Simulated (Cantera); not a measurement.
**Silicon oxide and oxynitride deposition: SiCl4 + N2O + H2O**

Charge: 1 mol SiCl4, 0.25 mol N2O, 2.4 mol H2O.

Cantera equilibrium calculation (NASA polynomials, part measured and part estimated; ideal gas, pure solids and liquids). Candidate condensed phases: H2O, NH4Cl, Si, SiO2, Si2N2O, Si3N4; 47 gas species. The tables' values for SiCl3 are old estimates. The tables hold silica as quartz up to 1696 K and as liquid above; real silica turns to tridymite and cristobalite and melts near 1996 K. Gases not in the tables: Si(OH)4. The numbers say what is thermodynamically allowed, not how fast it happens.

Stable condensed phases:

```
T in K \ P in Pa
              5     13     36     98    260    710   1900   5100  14000  37000 100000
   2050       A      A      B      B      B      B      B      B      B      B      B
   1975       A      B      B      B      B      B      B      B      B      B      B
   1900       B      B      B      B      B      B      B      B      B      B      B
   1825       B      B      B      B      B      B      B      B      B      B      B
   1750       B      B      B      B      B      B      B      B      B      B      B
   1675       B      B      B      B      B      B      B      B      B      B      B
   1600       B      B      B      B      B      B      B      B      B      B      B
   1525       B      B      B      B      B      B      B      B      B      B      B
   1450       B      B      B      B      B      B      B      B      B      B      B
   1375       B      B      B      B      B      B      B      B      B      B      B
   1300       B      B      B      B      B      B      B      B      B      B      B
   1225       B      B      B      B      B      B      B      B      B      B      B
   1150       B      B      B      B      B      B      B      B      B      B      B
```

A: gas only; B: SiO2.
